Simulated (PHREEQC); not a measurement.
Part of a PHREEQC output (ion-association model, wateq4f.dat) (species under 1e-09 mol/kgw left out):

```
Initial solution 1.

-----------------------------Solution composition------------------------------

	Elements           Molality       Moles

	F                 1.944e-03   1.944e-03
	Tma               4.400e-05   4.400e-05

----------------------------Description of solution----------------------------

                                       pH  =   3.088      Charge balance
                                       pe  =   4.000
                        Activity of water  =   1.000
                 Ionic strength (mol/kgw)  =   8.877e-04
                       Mass of water (kg)  =   1.000e+00
                 Total alkalinity (eq/kg)  =  -1.900e-03
                       Temperature (°C)  =  25.00
                  Electrical balance (eq)  =  -2.087e-16
 Percent error, 100*(Cat-|An|)/(Cat+|An|)  =  -0.00
                               Iterations  =   7
                                  Total H  = 1.110143e+02
                                  Total O  = 5.550622e+01

----------------------------Distribution of species----------------------------

                                               Log       Log       Log    mole V
   Species          Molality    Activity  Molality  Activity     Gamma  cm³/mol

   H+              8.437e-04   8.170e-04    -3.074    -3.088    -0.014      0.00
   H2O             5.551e+01   1.000e+00     1.744    -0.000     0.000     18.07
F             1.944e-03
   HF              1.047e-03   1.047e-03    -2.980    -2.980     0.000     (0)
   F-              8.841e-04   8.547e-04    -3.053    -3.068    -0.015     (0)
   HF2-            3.553e-06   3.435e-06    -5.449    -5.464    -0.015     (0)
   H2F2            2.858e-06   2.858e-06    -5.544    -5.544     0.000     (0)
Tma           4.400e-05
   Tma+            4.400e-05   4.254e-05    -4.357    -4.371    -0.015     (0)

------------------------------Saturation indices-------------------------------

  Phase               SI** log IAP   log K(298 K,   1 atm)

  H2(g)           -14.18    -17.33   -3.15  H2
  H2O(g)           -1.51     -0.00    1.51  H2O
  O2(g)           -54.84    -57.73   -2.89  O2

**For a gas, SI = log10(fugacity). Fugacity = pressure * phi / 1 atm.
  For ideal gases, phi = 1.
```

What share of the F does its main species hold, and what mean charge does dissolved F carry?

HF holds 54 % of the F; over all its species the charge per F is -0.46.

No solid was allowed to form. (CH3)4N+ isn't in the database: it is added as a free cation with an ion size of 4 Å. Rows of some solids may be left out of the saturation table. The pe isn't typed and stays at its default of 4, so the indices of metals, sulfur and redox gases mean little.
